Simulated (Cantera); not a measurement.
# Reactions in the system Cl-Cs-H-O

Standard-state values (1 bar) from the NASA 1993 polynomials, evaluated with Cantera. Values are per mole of reaction as written; species without (g) are pure solids or liquids, kept so even where they would boil at 1 bar.

HCl(g) + CsOH → CsCl + H₂O(g)

```
T (K)  ΔH° (kJ)  ΔS° (J/K)  ΔG° (kJ)  log10 K  condensed phases
-----  --------  ---------  --------  -------  ----------------
300      -175.7        4.3    -176.9    30.81  CsOH(s), CsCl(s)
375      -176.6        1.5    -177.2    24.68  CsOH(s), CsCl(s)
525      -186.6      -19.7    -176.2    17.53  CsOH(s), CsCl(s)
675      -193.6      -31.7    -172.2    13.33  CsOH(l), CsCl(s)
825      -191.5      -28.9    -167.7    10.62  CsOH(l), CsCl(s)
975      -176.1      -12.2    -164.3     8.80  CsOH(l), CsCl(l)
1125     -175.3      -11.3    -162.5     7.55  CsOH(l), CsCl(l)
1275     -174.2      -10.4    -160.9     6.59  CsOH(l), CsCl(l)
1425     -173.0       -9.5    -159.4     5.84  CsOH(l), CsCl(l)
1575     -171.6       -8.6    -158.0     5.24  CsOH(l), CsCl(l)
```
